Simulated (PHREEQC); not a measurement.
Part of a PHREEQC output (ion-association model, phreeqc.dat) (species under 1e-09 mol/kgw left out):

```
Initial solution 1.

-----------------------------Solution composition------------------------------

	Elements           Molality       Moles

	Cl                2.800e-02   2.800e-02
	Cu(2)             1.800e-03   1.800e-03
	Mn(2)             5.900e-03   5.900e-03
	S(6)              7.700e-03   7.700e-03

----------------------------Description of solution----------------------------

                                       pH  =   1.711      Charge balance
                                       pe  =   4.000
    Specific Conductance (µS/cm,  65°C)  = 19945
                        Density (g/cm³)  =   0.98211
                               Volume (L)  =   1.02046
                        Activity of water  =   0.999
                 Ionic strength (mol/kgw)  =   4.434e-02
                       Mass of water (kg)  =   1.000e+00
                 Total alkalinity (eq/kg)  =  -2.800e-02
                       Temperature (°C)  =  65.00
                  Electrical balance (eq)  =  -9.126e-15
 Percent error, 100*(Cat-|An|)/(Cat+|An|)  =  -0.00
                               Iterations  =   9
                                  Total H  = 1.110404e+02
                                  Total O  = 5.553702e+01

----------------------------Distribution of species----------------------------

                                               Log       Log       Log    mole V
   Species          Molality    Activity  Molality  Activity     Gamma  cm³/mol

   H+              2.290e-02   1.945e-02    -1.640    -1.711    -0.071      0.00
   H2O             5.551e+01   9.989e-01     1.744    -0.000     0.000     18.37
Cl            2.800e-02
   Cl-             2.746e-02   2.223e-02    -1.561    -1.653    -0.092     18.16
   CuCl+           2.712e-04   2.201e-04    -3.567    -3.657    -0.091     -5.66
   MnCl+           2.591e-04   2.126e-04    -3.587    -3.672    -0.086      1.30
   CuCl2           3.808e-06   3.847e-06    -5.419    -5.415     0.004     60.47
   MnCl2           2.042e-06   2.063e-06    -5.690    -5.686     0.004     54.70
   MnCl3-          1.539e-08   1.263e-08    -7.813    -7.899    -0.086     41.59
Cu(2)         1.800e-03
   Cu+2            1.387e-03   6.542e-04    -2.858    -3.184    -0.326    -26.98
   CuCl+           2.712e-04   2.201e-04    -3.567    -3.657    -0.091     -5.66
   CuSO4           1.376e-04   1.390e-04    -3.862    -3.857     0.004     16.25
   CuCl2           3.808e-06   3.847e-06    -5.419    -5.415     0.004     60.47
Mn(2)         5.900e-03
   Mn+2            4.979e-03   2.347e-03    -2.303    -2.629    -0.326    -19.11
   MnSO4           6.604e-04   6.672e-04    -3.180    -3.176     0.004     11.30
   MnCl+           2.591e-04   2.126e-04    -3.587    -3.672    -0.086      1.30
   MnCl2           2.042e-06   2.063e-06    -5.690    -5.686     0.004     54.70
   MnCl3-          1.539e-08   1.263e-08    -7.813    -7.899    -0.086     41.59
S(6)          7.700e-03
   HSO4-           5.096e-03   4.155e-03    -2.293    -2.381    -0.089     41.63
   SO4-2           1.806e-03   8.155e-04    -2.743    -3.089    -0.345     16.83
   MnSO4           6.604e-04   6.672e-04    -3.180    -3.176     0.004     11.30
   CuSO4           1.376e-04   1.390e-04    -3.862    -3.857     0.004     16.25

------------------------------Saturation indices-------------------------------

  Phase               SI** log IAP   log K(338 K,   1 atm)

  H2(g)           -11.59    -14.72   -3.14  H2
  H2O(g)           -0.61     -0.00    0.61  H2O
  Hausmannite     -38.50     13.80   52.30  Mn3O4
  Manganite       -18.84      6.50   25.34  MnOOH
  O2(g)           -48.47    -51.55   -3.08  O2
  Pyrochroite     -14.41      0.79   15.20  Mn(OH)2
  Pyrolusite      -23.52     12.21   35.73  MnO2:H2O

**For a gas, SI = log10(fugacity). Fugacity = pressure * phi / 1 atm.
  For ideal gases, phi = 1.
```

**Question.** What share of the S does its main species hold, and what mean charge does dissolved S carry?

**Answer.** HSO4- holds 66 % of the S; over all its species the charge per S is -1.13.

Precipitation was switched off in this run. Species that the database lacks are ignored. Constants without temperature data keep their 25 °C values here. Rows of some solids may be left out of the saturation table. The pe isn't typed and stays at its default of 4, so the indices of metals, sulfur and redox gases mean little. Solids whose constants lack an enthalpy keep their 25 °C log K in the table.
